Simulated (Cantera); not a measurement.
Cantera run:

```python
import numpy as np
import cantera as ct

gas_names = [...]  # 93 gases of nasa_gas.yaml made of C, H, N, Ti
cond_names = """
    C(gr) C6H6(L) C7H8(L) C8H18(L),n-octa Ti(a) Ti(b) Ti(L) TiC(s) TiC(L) TiN(s) TiN(L)
""".split()


# ... load() reads the species with a 1 bar reference pressure and builds the phases ...
atoms = {
    'Ti(NMe2)4': {'Ti': 1, 'C': 8, 'H': 24, 'N': 4},
    'C3H8': {'C': 3, 'H': 8},
    'N2': {'N': 2},
}
top_T = {'C(gr)': 4500}  # K; cautious upper limits of use, not melting points


# ... equilibrate(T, P, feed) seeds the gas with the atoms and calls Mixture.equilibrate('TP', solver="vcs", rtol=1e-11, max_steps=5000) ...
results = []
feed = {'Ti(NMe2)4': 1, 'C3H8': 0.73, 'N2': 1.3}  # mol
for P in [10, 25, 63, 160, 400, 1000, 2500, 6300, 16000, 40000, 100000]:
    for T in [1123, 1223, 1323, 1423, 1523, 1623, 1723, 1823, 1923]:
        mix = equilibrate(T, P, feed)
        results.append((T, P, feed, dict(zip(mix.species_names, mix.species_moles))))

for T, P, feed, n in results:
    print(f"{T:7g} {P:10.4g}  " + (" + ".join(c for c in cond_names if n.get(c, 0) > 1e-12) or "gas only"))
```

It prints:

```
   1123         10  C(gr) + TiN(s)
   1223         10  C(gr) + TiC(s)
   1323         10  C(gr) + TiC(s)
   1423         10  C(gr) + TiC(s)
   1523         10  C(gr) + TiC(s)
   1623         10  C(gr) + TiC(s)
   1723         10  C(gr) + TiC(s)
   1823         10  C(gr) + TiC(s)
   1923         10  C(gr) + TiC(s)
   1123         25  C(gr) + TiN(s)
   1223         25  C(gr) + TiN(s)
   1323         25  C(gr) + TiC(s)
   1423         25  C(gr) + TiC(s)
   1523         25  C(gr) + TiC(s)
   1623         25  C(gr) + TiC(s)
   1723         25  C(gr) + TiC(s)
   1823         25  C(gr) + TiC(s)
   1923         25  C(gr) + TiC(s)
   1123         63  C(gr) + TiN(s)
   1223         63  C(gr) + TiN(s)
   1323         63  C(gr) + TiC(s)
   1423         63  C(gr) + TiC(s)
   1523         63  C(gr) + TiC(s)
   1623         63  C(gr) + TiC(s)
   1723         63  C(gr) + TiC(s)
   1823         63  C(gr) + TiC(s)
   1923         63  C(gr) + TiC(s)
   1123        160  C(gr) + TiN(s)
   1223        160  C(gr) + TiN(s)
   1323        160  C(gr) + TiC(s)
   1423        160  C(gr) + TiC(s)
   1523        160  C(gr) + TiC(s)
   1623        160  C(gr) + TiC(s)
   1723        160  C(gr) + TiC(s)
   1823        160  C(gr) + TiC(s)
   1923        160  C(gr) + TiC(s)
   1123        400  C(gr) + TiN(s)
   1223        400  C(gr) + TiN(s)
   1323        400  C(gr) + TiN(s)
   1423        400  C(gr) + TiC(s)
   1523        400  C(gr) + TiC(s)
   1623        400  C(gr) + TiC(s)
   1723        400  C(gr) + TiC(s)
   1823        400  C(gr) + TiC(s)
   1923        400  C(gr) + TiC(s)
   1123       1000  C(gr) + TiN(s)
   1223       1000  C(gr) + TiN(s)
   1323       1000  C(gr) + TiN(s)
   1423       1000  C(gr) + TiC(s)
   1523       1000  C(gr) + TiC(s)
   1623       1000  C(gr) + TiC(s)
   1723       1000  C(gr) + TiC(s)
   1823       1000  C(gr) + TiC(s)
   1923       1000  C(gr) + TiC(s)
   1123       2500  C(gr) + TiN(s)
   1223       2500  C(gr) + TiN(s)
   1323       2500  C(gr) + TiN(s)
   1423       2500  C(gr) + TiN(s)
   1523       2500  C(gr) + TiC(s)
   1623       2500  C(gr) + TiC(s)
   1723       2500  C(gr) + TiC(s)
   1823       2500  C(gr) + TiC(s)
   1923       2500  C(gr) + TiC(s)
   1123       6300  C(gr) + TiN(s)
   1223       6300  C(gr) + TiN(s)
   1323       6300  C(gr) + TiN(s)
   1423       6300  C(gr) + TiN(s)
   1523       6300  C(gr) + TiC(s)
   1623       6300  C(gr) + TiC(s)
   1723       6300  C(gr) + TiC(s)
   1823       6300  C(gr) + TiC(s)
   1923       6300  C(gr) + TiC(s)
   1123    1.6e+04  C(gr) + TiN(s)
   1223    1.6e+04  C(gr) + TiN(s)
   1323    1.6e+04  C(gr) + TiN(s)
   1423    1.6e+04  C(gr) + TiN(s)
   1523    1.6e+04  C(gr) + TiN(s)
   1623    1.6e+04  C(gr) + TiC(s)
   1723    1.6e+04  C(gr) + TiC(s)
   1823    1.6e+04  C(gr) + TiC(s)
   1923    1.6e+04  C(gr) + TiC(s)
   1123      4e+04  C(gr) + TiN(s)
   1223      4e+04  C(gr) + TiN(s)
   1323      4e+04  C(gr) + TiN(s)
   1423      4e+04  C(gr) + TiN(s)
   1523      4e+04  C(gr) + TiN(s)
   1623      4e+04  C(gr) + TiN(s)
   1723      4e+04  C(gr) + TiC(s)
   1823      4e+04  C(gr) + TiC(s)
   1923      4e+04  C(gr) + TiC(s)
   1123      1e+05  C(gr) + TiN(s)
   1223      1e+05  C(gr) + TiN(s)
   1323      1e+05  C(gr) + TiN(s)
   1423      1e+05  C(gr) + TiN(s)
   1523      1e+05  C(gr) + TiN(s)
   1623      1e+05  C(gr) + TiN(s)
   1723      1e+05  C(gr) + TiC(s) + TiN(s)
   1823      1e+05  C(gr) + TiC(s)
   1923      1e+05  C(gr) + TiC(s)
```

Cantera equilibrium calculation (NASA polynomials, part measured and part estimated; ideal gas, pure solids and liquids). The feed counts by its element totals alone. Mutual solubility and eutectic melting of coexisting phases are not modelled. TiN, TiC: taken at fixed stoichiometry. Condensed phases not in the tables: solid solutions among these carbides, nitrides and lower oxides.
